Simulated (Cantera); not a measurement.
What does this Cantera script print?

```python
import numpy as np
import cantera as ct

gas_names = [...]  # 93 gases of nasa_gas.yaml made of C, H, N, Ti
cond_names = """
    C(gr) C6H6(L) C7H8(L) C8H18(L),n-octa Ti(a) Ti(b) Ti(L) TiC(s) TiC(L) TiN(s) TiN(L)
""".split()


# ... load() reads the species with a 1 bar reference pressure and builds the phases ...
atoms = {
    'Ti': {'Ti': 1},
    'CH4': {'C': 1, 'H': 4},
    'N2': {'N': 2},
}
top_T = {'C(gr)': 4500}  # K; cautious upper limits of use, not melting points


# ... equilibrate(T, P, feed) seeds the gas with the atoms and calls Mixture.equilibrate('TP', solver="vcs", rtol=1e-11, max_steps=5000) ...
results = []
feed = {'Ti': 1, 'CH4': 0.79, 'N2': 12}  # mol
P = 13332.2  # Pa
for T in [1073, 1223, 1373, 1523, 1673, 1823, 1973, 2123, 2273]:
    mix = equilibrate(T, P, feed)
    results.append((T, P, feed, dict(zip(mix.species_names, mix.species_moles))))

top = {s: max(r[3][s] / sum(r[3][g] for g in gas_names) for r in results) for s in gas_names}
cols = sorted((s for s in top if top[s] > 0.0001), key=lambda s: -top[s])[:5]
seen = [c for c in cond_names if any(r[3].get(c, 0) > 1e-12 for r in results)]
print("log10 of partial pressures in bar; condensed amounts in mol")
print(f"{'T/K':>10s}" + "".join(f"{s[:9]:>10s}" for s in cols + seen))
for T, P, feed, n in results:
    ng = sum(n[g] for g in gas_names)
    print(f"{T:10.4g}" + "".join(f"{np.log10(max(n[s] / ng * P / 1e5, 1e-99)):10.3f}" for s in cols)
          + "".join(f"{n.get(c, 0):10.4g}" for c in seen))
```

Result:

```
log10 of partial pressures in bar; condensed amounts in mol
       T/K        N2        H2         H       HCN     C(gr)    TiC(s)    TiN(s)
      1073    -0.931    -1.794    -8.750    -6.174    0.7888         0         1
      1223    -0.931    -1.793    -7.419    -5.381    0.7893         0         1
      1373    -0.931    -1.793    -6.374    -4.763    0.7882         0         1
      1523    -0.931    -1.794    -5.533    -4.269    0.7845         0         1
      1673    -0.931    -1.795    -4.841    -3.865     0.776         0         1
      1823    -0.930    -1.809    -4.268    -3.854         0    0.7751    0.2249
      1973    -0.930    -1.810    -3.775    -3.884         0     0.776     0.224
      2123    -0.930    -1.815    -3.352    -3.910         0    0.7766    0.2234
      2273    -0.931    -1.824    -2.988    -3.934         0    0.7771    0.2228
```

Cantera equilibrium calculation (NASA polynomials, part measured and part estimated; ideal gas, pure solids and liquids). Mutual solubility and eutectic melting of coexisting phases are not modelled. TiN, TiC: taken at fixed stoichiometry. Condensed phases not in the tables: solid solutions among these carbides, nitrides and lower oxides.
